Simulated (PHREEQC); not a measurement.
PHREEQC input (ion-association model, wateq4f.dat):

```
SOLUTION_SPECIES
  PO4-3 + 3H+ = H3PO4  # constants of phreeqc.dat
    -log_k 21.721
    -delta_h -10.1 kJ
SOLUTION 1
  temp 25
  units mol/kgw
  pH 7 charge
  P 0.12
  F 0.0023
  As(5) 0.0032
END
```

Output:

```
Initial solution 1.

-----------------------------Solution composition------------------------------

	Elements           Molality       Moles

	As(5)             3.200e-03   3.200e-03
	F                 2.300e-03   2.300e-03
	P                 1.200e-01   1.200e-01

----------------------------Description of solution----------------------------

                                       pH  =   1.592      Charge balance
                                       pe  =   4.000
                        Activity of water  =   0.997
                 Ionic strength (mol/kgw)  =   2.921e-02
                       Mass of water (kg)  =   1.000e+00
                 Total alkalinity (eq/kg)  =  -1.255e-01
                       Temperature (°C)  =  25.00
                  Electrical balance (eq)  =  -3.816e-16
 Percent error, 100*(Cat-|An|)/(Cat+|An|)  =  -0.00
                               Iterations  =  10
                                  Total H  = 1.113843e+02
                                  Total O  = 5.599902e+01

----------------------------Distribution of species----------------------------

                                               Log       Log       Log    mole V
   Species          Molality    Activity  Molality  Activity     Gamma  cm³/mol

   H+              2.921e-02   2.556e-02    -1.534    -1.592    -0.058      0.00
   OH-             4.619e-13   3.906e-13   -12.335   -12.408    -0.073     (0)
   H2O             5.551e+01   9.974e-01     1.744    -0.001     0.000     18.07
As(5)         3.200e-03
   H3AsO4          2.598e-03   2.615e-03    -2.585    -2.582     0.003     (0)
   H2AsO4-         6.024e-04   5.127e-04    -3.220    -3.290    -0.070     (0)
   HAsO4-2         2.643e-09   1.388e-09    -8.578    -8.858    -0.280     (0)
   AsO4-3          5.181e-19   1.215e-19   -18.286   -18.915    -0.630     (0)
F             2.300e-03
   HF              2.205e-03   2.220e-03    -2.657    -2.654     0.003     (0)
   F-              6.847e-05   5.790e-05    -4.164    -4.237    -0.073     (0)
   H2F2            1.275e-05   1.284e-05    -4.894    -4.891     0.003     (0)
   HF2-            5.832e-07   4.931e-07    -6.234    -6.307    -0.073     (0)
H(0)          9.191e-15
   H2              4.595e-15   4.626e-15   -14.338   -14.335     0.003     (0)
O(0)          0.000e+00
   O2              0.000e+00   0.000e+00   -63.716   -63.713     0.003     (0)
P             1.200e-01
   H3PO4           9.146e-02   9.208e-02    -1.039    -1.036     0.003     (0)
   H2PO4-          2.854e-02   2.446e-02    -1.545    -1.611    -0.067     (0)
   HPO4-2          1.112e-07   5.942e-08    -6.954    -7.226    -0.272     (0)
   PO4-3           4.294e-18   1.048e-18   -17.367   -17.980    -0.613     (0)

------------------------------Saturation indices-------------------------------

  Phase               SI** log IAP   log K(298 K,   1 atm)

  As2O5(cr)       -13.39     -5.16    8.23  As2O5
  H2(g)           -11.18    -14.33   -3.15  H2
  H2O(g)           -1.51     -0.00    1.51  H2O
  O2(g)           -60.82    -63.71   -2.89  O2

**For a gas, SI = log10(fugacity). Fugacity = pressure * phi / 1 atm.
  For ideal gases, phi = 1.
```

No solid was allowed to form. Species that the database lacks are ignored. H3PO4, which wateq4f.dat lacks, is added to it with the constant of phreeqc.dat. Rows of some solids may be left out of the saturation table. The pe isn't typed and stays at its default of 4, so the indices of metals, sulfur and redox gases mean little.
